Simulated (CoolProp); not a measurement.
A single-stage vapour-compression cycle with the fluid: evaporating at 246.15 K (dew point), condensing at 274.15 K (bubble point), superheat 2 K, subcooling 2 K, compressor efficiency 0.85, no pressure losses. The same conditions are run with several fluids, on thermodynamics alone (safety and materials aside).

Model: reference Helmholtz-energy equation of state of each fluid (1-butene: Lemmon 2005; dimethyl ether: Wu 2011; R115: Lemmon 2016; C2F6 (R116): Lemmon 2006; isobutane: Bücker 2006; propane: Lemmon 2009), in CoolProp.

```tsv
fluid	cooling COP	pressure ratio	discharge temperature (K)	refrigerating effect (kJ/kg)	volumetric capacity (kJ/m³)
1-butene	6.90	3.19	287.5	358	417
dimethyl ether	6.86	3.00	295.6	411	873
R115	6.51	2.68	275.6	96.2	1300
C2F6 (R116)	5.34	2.25	278.2	?	4110
isobutane	6.84	?	?	324	500
propane	6.75	2.59	?	349	1490
```

Task: What belongs in the gaps?

Result: 
- C2F6 (R116), refrigerating effect (kJ/kg): 58.9
- isobutane, pressure ratio: 3.04
- isobutane, discharge temperature (K): 282.0
- propane, discharge temperature (K): 287.1
